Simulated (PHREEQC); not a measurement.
0.34 g of hydrous ferric oxide (600 m²/g; 0.2 weak and 0.005 strong sites per Fe, Dzombak-Morel constants, diffuse double layer) in 1 kg of water with 0.05 mol/kgw of an inert sodium salt and 0.00065 mol NiCl2 and 0.00022 mol MgCl2, at 25 °C; the pH is set by adding NaOH or the inert anion's acid. Oxygen alone is held at its pressure in air (log pO2 = -0.68). CO2 from the air is kept out. Precipitation was switched off in this run.

Base run: PHREEQC, ion-association model, wateq4f.dat. Each further column changes one thing. The table gives Ni sorbed (%).

| pH | base | no electrostatic term (-no_edl) | background salt from 0.05 to 0.005 mol/kgw | oxide from 0.34 to 1.7 g/kgw | 0.00018 mol/kgw CuCl2 added |
|---|---|---|---|---|---|
| 3 | 0.0 | 0.0 | 0.0 | 0.0 | 0.0 |
| 4 | 0.0 | 0.0 | 0.0 | 0.0 | 0.0 |
| 5.5 | 1.9 | [?] | [?] | 8.9 | 0.2 |
| 6.5 | 10.9 | 29.2 | 11.0 | 42.2 | [?] |
| 7.5 | 44.5 | 85.8 | 43.3 | 95.3 | 27.2 |
| 8.5 | 63.3 | 97.0 | [?] | 99.9 | 50.0 |
| 10 | 61.9 | [?] | 58.6 | 100.0 | 61.6 |
| 11 | 34.0 | 34.1 | 32.9 | 100.0 | 33.9 |

### Question
What belongs in the gaps?

### Answer

- 5.5, no electrostatic term (-no_edl): 2.8
- 5.5, background salt from 0.05 to 0.005 mol/kgw: 1.8
- 6.5, 0.00018 mol/kgw CuCl2 added: 5.1
- 8.5, background salt from 0.05 to 0.005 mol/kgw: 59.9
- 10, no electrostatic term (-no_edl): 93.3

In at least one series the solution becomes supersaturated in solids that the run did not let form, among them Brucite, Ni(OH)2. The oxide is taken as insoluble; below pH 4 it would dissolve. The database's constant for dissolved Cu(OH)2 is higher than later reviews accept.
